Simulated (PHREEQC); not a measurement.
Solution (25 °C and 10 atm): 1.4 mol/kgw MgSO4, 0.041 mol/kgw SrCl2 and 0.68 mol/kgw NaCl. Closed to the air; pH follows from the charge balance.

Model: Pitzer model, pitzer.dat, run in PHREEQC.

The ionic strength comes out as 6.40 mol/kgw. What activity coefficients do Mg+2, SO4-2, Sr+2, Cl-, MgOH+ get?

Mg+2 0.28, SO4-2 0.012, Sr+2 0.19, Cl- 0.62, MgOH+ 0.49. Single-ion values are on the MacInnes scale.

Precipitation was switched off in this run. Examples of supersaturated solids here: Celestite. Others may be too. Complexes and solids missing from the database can't appear.
